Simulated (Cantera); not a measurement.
Predominance diagram of Fe at 1650 K against the partial pressures of O₂ and S₂ (log10, bar). Source: NASA polynomial tables (part measured, part estimated), evaluated in Cantera. Candidates: Fe(γ), FeO(s), FeO(l), FeS(l), Fe₂O₃(s), Fe₃O₄(s). Only these pure phases compete in this equilibrium. FeO, FeS: taken at fixed stoichiometry.

```
log p(S₂) \ log p(O₂)
        columns: -9, -8.4, -7.8, -7.2, -6.6, -6.1, -5.5, -4.9, -4.3, -3.7, -3.1, -2.5, -1.9, -1.4, -0.8, -0.2, 0.4, 1
      0  A A A A B B B B B B B B B B B B B B
   -1.2  A A A C C D B B B B B B B B B B B B
   -2.5  C C C C C D D B B B B B B B B B B B
   -3.8  C C C C C D D D B B B B B B B B B B
     -5  C C C C C D D D D B B B B B B B B B
   -6.2  C C C C C D D D D D B B B B B B B B
   -7.5  C C C C C D D D D D D B B B B B B B
   -8.8  C C C C C D D D D D D D B B B B B B
    -10  C C C C C D D D D D D D D B B B B B
  -11.2  C C C C C D D D D D D D D D B B B B
  -12.5  C C C C C D D D D D D D D D E B B B
  -13.8  C C C C C D D D D D D D D D E E B B
    -15  C C C C C D D D D D D D D D E E E B
```

A: FeS(l); B: out of reach (another gas would pass 10 bar, or a non-metal would condense); C: FeO(l); D: Fe₃O₄(s); E: Fe₂O₃(s).
